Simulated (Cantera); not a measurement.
Cantera run:

```python
import numpy as np
import cantera as ct

gas_names = """
    H HO2 H2 H2O H2O2 O OH O2 O3 Si SiH SiH2 SiH3 SiH4 SiO SiO2 Si2 Si3
""".split()
cond_names = """
    H2O(s) H2O(L) Si(cr) Si(L) SiO2(Lqz) SiO2(hqz) SiO2(L)
""".split()


# ... load() reads the species with a 1 bar reference pressure and builds the phases ...
atoms = {
    'Si2H6': {'Si': 2, 'H': 6},
    'O2': {'O': 2},
    'H2': {'H': 2},
}
top_T = {}  # K; cautious upper limits of use, not melting points


# ... equilibrate(T, P, feed) seeds the gas with the atoms and calls Mixture.equilibrate('TP', solver="vcs", rtol=1e-11, max_steps=5000) ...
results = []
P = 25000  # Pa
for T in [1675, 1725, 1775, 1825, 1875, 1925, 1975, 2025, 2075]:
    for m in [0.11, 0.17, 0.27, 0.42, 0.65, 1, 1.6, 2.5, 3.8, 6]:
        feed = {'Si2H6': 1, 'O2': 0.16, 'H2': m}  # mol
        mix = equilibrate(T, P, feed)
        results.append((T, P, feed, dict(zip(mix.species_names, mix.species_moles))))

for T, P, feed, n in results:
    print(f"{T:7g} {feed['H2']:10.4g}  " + (" + ".join(c for c in cond_names if n.get(c, 0) > 1e-12) or "gas only"))
```

Result:

```
   1675       0.11  Si(cr) + SiO2(hqz)
   1675       0.17  Si(cr) + SiO2(hqz)
   1675       0.27  Si(cr) + SiO2(hqz)
   1675       0.42  Si(cr) + SiO2(hqz)
   1675       0.65  Si(cr) + SiO2(hqz)
   1675          1  Si(cr) + SiO2(hqz)
   1675        1.6  Si(cr) + SiO2(hqz)
   1675        2.5  Si(cr) + SiO2(hqz)
   1675        3.8  Si(cr) + SiO2(hqz)
   1675          6  Si(cr)
   1725       0.11  Si(L) + SiO2(L)
   1725       0.17  Si(L) + SiO2(L)
   1725       0.27  Si(L) + SiO2(L)
   1725       0.42  Si(L) + SiO2(L)
   1725       0.65  Si(L) + SiO2(L)
   1725          1  Si(L) + SiO2(L)
   1725        1.6  Si(L)
   1725        2.5  Si(L)
   1725        3.8  Si(L)
   1725          6  Si(L)
   1775       0.11  Si(L)
   1775       0.17  Si(L)
   1775       0.27  Si(L)
   1775       0.42  Si(L)
   1775       0.65  Si(L)
   1775          1  Si(L)
   1775        1.6  Si(L)
   1775        2.5  Si(L)
   1775        3.8  Si(L)
   1775          6  Si(L)
   1825       0.11  Si(L)
   1825       0.17  Si(L)
   1825       0.27  Si(L)
   1825       0.42  Si(L)
   1825       0.65  Si(L)
   1825          1  Si(L)
   1825        1.6  Si(L)
   1825        2.5  Si(L)
   1825        3.8  Si(L)
   1825          6  Si(L)
   1875       0.11  Si(L)
   1875       0.17  Si(L)
   1875       0.27  Si(L)
   1875       0.42  Si(L)
   1875       0.65  Si(L)
   1875          1  Si(L)
   1875        1.6  Si(L)
   1875        2.5  Si(L)
   1875        3.8  Si(L)
   1875          6  Si(L)
   1925       0.11  Si(L)
   1925       0.17  Si(L)
   1925       0.27  Si(L)
   1925       0.42  Si(L)
   1925       0.65  Si(L)
   1925          1  Si(L)
   1925        1.6  Si(L)
   1925        2.5  Si(L)
   1925        3.8  Si(L)
   1925          6  Si(L)
   1975       0.11  Si(L)
   1975       0.17  Si(L)
   1975       0.27  Si(L)
   1975       0.42  Si(L)
   1975       0.65  Si(L)
   1975          1  Si(L)
   1975        1.6  Si(L)
   1975        2.5  Si(L)
   1975        3.8  Si(L)
   1975          6  Si(L)
   2025       0.11  Si(L)
   2025       0.17  Si(L)
   2025       0.27  Si(L)
   2025       0.42  Si(L)
   2025       0.65  Si(L)
   2025          1  Si(L)
   2025        1.6  Si(L)
   2025        2.5  Si(L)
   2025        3.8  Si(L)
   2025          6  Si(L)
   2075       0.11  Si(L)
   2075       0.17  Si(L)
   2075       0.27  Si(L)
   2075       0.42  Si(L)
   2075       0.65  Si(L)
   2075          1  Si(L)
   2075        1.6  Si(L)
   2075        2.5  Si(L)
   2075        3.8  Si(L)
   2075          6  Si(L)
```

These are equilibrium values from Cantera (NASA tables, ideal gas, pure condensed phases), not measurements of a reactor. The feed counts by its element totals alone. Each liquid is taken as pure. Mutual solubility and eutectic melting of coexisting phases are not modelled. The tables hold silica as quartz up to 1696 K and as liquid above; real silica turns to tridymite and cristobalite and melts near 1996 K.
